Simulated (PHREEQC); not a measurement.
PHREEQC input (Pitzer model, pitzer.dat):

```
SOLUTION 1
  temp 20
  units mol/kgw
  pH 7 charge
  Cl 1.8
  K 0.3
END
```

Output (species under 1e-08 mol/kgw left out):

```
Initial solution 1.

-----------------------------Solution composition------------------------------

	Elements           Molality       Moles

	Cl                1.800e+00   1.800e+00
	K                 3.000e-01   3.000e-01

----------------------------Description of solution----------------------------

                                       pH  =  -0.354      Charge balance
                                       pe  =   4.000
    Specific Conductance (µS/cm,  20°C)  = 334019
                        Density (g/cm³)  =   1.03651
                               Volume (L)  =   1.03912
                        Activity of water  =   0.930
                 Ionic strength (mol/kgw)  =   1.800e+00
                       Mass of water (kg)  =   1.000e+00
                 Total alkalinity (eq/kg)  =  -1.500e+00
                       Temperature (°C)  =  20.00
                  Electrical balance (eq)  =  -1.709e-15
 Percent error, 100*(Cat-|An|)/(Cat+|An|)  =  -0.00
                               Iterations  =  15
                         Gamma iterations  =   4
                      Osmotic coefficient  =   1.11430
                         Density of water  =   0.99820
                                  Total H  = 1.125124e+02
                                  Total O  = 5.550622e+01

----------------------------Distribution of species----------------------------

                                                    MacInnes  MacInnes
                                MacInnes       Log       Log       Log    mole V
   Species          Molality    Activity  Molality  Activity     Gamma  cm³/mol

   H+              1.500e+00   2.258e+00     0.176     0.354     0.178      0.00
   H2O             5.551e+01   9.303e-01     1.744    -0.031     0.000     18.05
Cl            1.800e+00
   Cl-             1.800e+00   1.032e+00     0.255     0.014    -0.242     19.05
K             3.000e-01
   K+              3.000e-01   2.578e-01    -0.523    -0.589    -0.066     10.11

------------------------------Saturation indices-------------------------------

  Phase               SI** log IAP   log K(293 K,   1 atm)

  H2O(g)           -1.67     -0.03    1.63  H2O
  Sylvite          -1.42     -0.58    0.84  KCl

**For a gas, SI = log10(fugacity). Fugacity = pressure * phi / 1 atm.
  For ideal gases, phi = 1.
```

This is a speciation only: nothing precipitates in the calculation. In brines, pH and single-ion activities rest on the MacInnes convention. Rows of some solids may be left out of the saturation table. The pe isn't typed and stays at its default of 4, so the indices of metals, sulfur and redox gases mean little.
